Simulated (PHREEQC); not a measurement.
PHREEQC input (ion-association model, phreeqc.dat):

```
SOLUTION 1
  temp 15
  units mol/kgw
  pH 7 charge
  Cl 0.124
  K 0.094
END
```

Output:

```
Initial solution 1.

-----------------------------Solution composition------------------------------

	Elements           Molality       Moles

	Cl                1.240e-01   1.240e-01
	K                 9.400e-02   9.400e-02

----------------------------Description of solution----------------------------

                                       pH  =   1.610      Charge balance
                                       pe  =   4.000
    Specific Conductance (µS/cm,  15°C)  = 17296
                        Density (g/cm³)  =   1.00412
                               Volume (L)  =   1.00396
                        Activity of water  =   0.996
                 Ionic strength (mol/kgw)  =   1.240e-01
                       Mass of water (kg)  =   1.000e+00
                 Total alkalinity (eq/kg)  =  -3.000e-02
                       Temperature (°C)  =  15.00
                  Electrical balance (eq)  =   1.365e-10
 Percent error, 100*(Cat-|An|)/(Cat+|An|)  =   0.00
                               Iterations  =   8
                                  Total H  = 1.110424e+02
                                  Total O  = 5.550622e+01

----------------------------Distribution of species----------------------------

                                               Log       Log       Log    mole V
   Species          Molality    Activity  Molality  Activity     Gamma  cm³/mol

   H+              3.000e-02   2.457e-02    -1.523    -1.610    -0.087      0.00
   OH-             2.457e-13   1.839e-13   -12.610   -12.735    -0.126     -4.22
   H2O             5.551e+01   9.958e-01     1.744    -0.002     0.000     18.03
Cl            1.240e-01
   Cl-             1.240e-01   9.353e-02    -0.907    -1.029    -0.122     17.95
H(0)          9.206e-15
   H2              4.603e-15   4.736e-15   -14.337   -14.325     0.012     28.62
K             9.400e-02
   K+              9.400e-02   7.064e-02    -1.027    -1.151    -0.124      8.88
O(0)          0.000e+00
   O2              0.000e+00   0.000e+00   -67.086   -67.074     0.012     29.51

------------------------------Saturation indices-------------------------------

  Phase               SI** log IAP   log K(288 K,   1 atm)

  H2(g)           -11.25    -14.32   -3.07  H2
  H2O(g)           -1.77     -0.00    1.77  H2O
  O2(g)           -64.26    -67.07   -2.81  O2
  Sylvite          -3.03     -2.18    0.85  KCl

**For a gas, SI = log10(fugacity). Fugacity = pressure * phi / 1 atm.
  For ideal gases, phi = 1.
```

No solid was allowed to form. Species that the database lacks are ignored. Rows of some solids may be left out of the saturation table. The pe isn't typed and stays at its default of 4, so the indices of metals, sulfur and redox gases mean little. Solids whose constants lack an enthalpy keep their 25 °C log K in the table.
